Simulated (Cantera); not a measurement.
Input (Python, Cantera) and output of one run.

```python
import numpy as np
import cantera as ct

gas_names = """
    Electron C C+ C- CCL CCL2 CCL3 CCL4 CH CH+ CHCL CHCL3 CH2 CH2CL2 CH3 CH3CL CH4 C2 C2+ C2- C2CL2
    C2CL4 C2CL6 C2H C2HCL C2H2,acetylene C2H2,vinylidene C2H3,vinyl C2H4 C2H5 C2H6 C3 C3H3,propargyl
    C3H4,allene C3H4,propyne C3H4,cyclo- C3H5,allyl C3H6,propylene C3H6,cyclo- C3H7,n-propyl
    C3H7,i-propyl C3H8 C4 C4H2 C4H4,1,3-cyclo- C4H6,butadiene C4H6,2-butyne C4H6,cyclo- C4H8,1-butene
    C4H8,cis2-buten C4H8,tr2-butene C4H8,isobutene C4H8,cyclo- C4H9,n-butyl C4H9,i-butyl C4H9,s-butyl
    C4H9,t-butyl C4H10,isobutane C4H10,n-butane C5 C5H6,1,3cyclo- C5H8,cyclo- C5H10,1-pentene
    C5H10,cyclo- C5H11,pentyl C5H11,t-pentyl C5H12,n-pentane C5H12,i-pentane CH3C(CH3)2CH3 C6H2
    C6H5,phenyl C6H6 C6H10,cyclo- C6H12,1-hexene C6H12,cyclo- C6H13,n-hexyl C7H7,benzyl C7H8
    C7H14,1-heptene C7H15,n-heptyl C7H16,n-heptane C8H8,styrene C8H10,ethylbenz C8H16,1-octene
    C8H17,n-octyl C8H18,isooctane C8H18,n-octane C9H19,n-nonyl C10H8,naphthale C10H21,n-decyl
    C12H9,o-bipheny C12H10,bipheny CL CL+ CL- CL2 H H+ H- HCL H2 H2+ H2-
""".split()
cond_names = """
    C(gr) C6H6(L) C7H8(L) C8H18(L),n-octa
""".split()


def load(file, names, dense=False):
    # The tables refer to 1 bar. Condensed volumes are neglected.
    table = {s.name: s for s in ct.Species.list_from_file(file)}
    out = []
    for n in names:
        d = dict(table[n].input_data)
        d["thermo"] = dict(d["thermo"], **{"reference-pressure": 1e5})
        if dense:
            d["equation-of-state"] = {"model": "constant-volume", "density": "1e6 g/cm^3"}
        out.append(ct.Species.from_dict(d))
    return out


gas = ct.Solution(thermo="ideal-gas", species=load("nasa_gas.yaml", gas_names))
cond = {s.name: ct.Solution(thermo="fixed-stoichiometry", species=[s], name=s.name)
        for s in load("nasa_condensed.yaml", cond_names, dense=True)}
atoms = {
    'CCl4': {'C': 1, 'CL': 4},
    'H2': {'H': 2},
}
top_T = {'C(gr)': 4500}  # K; cautious upper limits of use, not melting points


def equilibrate(T, P, feed):
    n = {}
    for name, mol in feed.items():
        for a, k in atoms[name].items():
            n[a] = n.get(a, 0.0) + k * mol
    gas.TPX = T, P, n
    mass = sum(n.values()) * gas.mean_molecular_weight
    gas.equilibrate("TP")
    valid = [c for c in cond.values() if c.min_temp <= T <= top_T.get(c.name, c.max_temp)]
    mix = ct.Mixture([(gas, mass / gas.mean_molecular_weight)] + [(c, 0.0) for c in valid])
    mix.T, mix.P = T, P
    mix.equilibrate("TP", solver="vcs", rtol=1e-11, max_steps=5000)
    return mix


results = []
feed = {'CCl4': 1, 'H2': 0.35}  # mol
P = 19  # Pa
for T in [3000, 3500, 4000, 4500, 5000]:
    mix = equilibrate(T, P, feed)
    results.append((T, P, feed, dict(zip(mix.species_names, mix.species_moles))))
    x = sorted(zip(gas.X, gas.species_names), reverse=True)
    print(f"T = {T:g} K  P = {P:g} Pa  gas = {mix.phase_moles(0):.4g} mol")
    print("   x: " + "  ".join(f"{s} {v:.3e}" for v, s in x if v > 0.0001))
    print("   condensed (mol): " + ("  ".join(f"{mix.phase(i).name} {mix.phase_moles(i):.4g}"
          for i in range(1, mix.n_phases) if mix.phase_moles(i) > 1e-12) or "none"))
```

Output:

```
T = 3000 K  P = 19 Pa  gas = 5.298 mol
   x: CL 7.538e-01  H 1.306e-01  C 7.112e-02  C3 3.112e-02  C2 1.186e-02  HCL 1.102e-03  H2 1.301e-04
   condensed (mol): none
T = 3500 K  P = 19 Pa  gas = 5.685 mol
   x: CL 7.035e-01  C 1.711e-01  H 1.230e-01  C2 2.065e-03  C3 2.018e-04
   condensed (mol): none
T = 4000 K  P = 19 Pa  gas = 5.699 mol
   x: CL 7.018e-01  C 1.751e-01  H 1.228e-01  C2 1.556e-04
   condensed (mol): none
T = 4500 K  P = 19 Pa  gas = 5.702 mol
   x: CL 7.015e-01  C 1.750e-01  H 1.228e-01  Electron 3.840e-04  C+ 3.447e-04
   condensed (mol): none
T = 5000 K  P = 19 Pa  gas = 5.711 mol
   x: CL 7.001e-01  C 1.735e-01  H 1.226e-01  Electron 1.911e-03  C+ 1.617e-03  CL+ 2.905e-04
   condensed (mol): none
```

Equilibrium computed with Cantera from the NASA thermochemical tables; the gas is ideal and each condensed phase is pure. The tables' values for CCl are old estimates; treat these amounts as uncertain.
